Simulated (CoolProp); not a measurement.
Vapour-liquid equilibrium of R125 (1) + CF3OCH3 (HFE-143m) (2) at 5.46 bar; x and y are mole fractions of (1).

The numbers come from the multi-fluid Helmholtz-energy mixture model, Lemmon 2005 and Akasaka 2012; pair parameters Bell 2016 in CoolProp.

Question: Give the bubble temperature and the first vapour's composition at x = 0.05, 0.125, 0.725. Is there an azeotrope?

Answer: x = 0.05: 294.5 K, y = 0.095; x = 0.125: 291.7 K, y = 0.225; x = 0.725: 273.0 K, y = 0.859. No azeotrope shows between x = 0.05 and 0.95.

Pair parameters are fitted to limited data, so mixtures are less certain than the pure fluids.
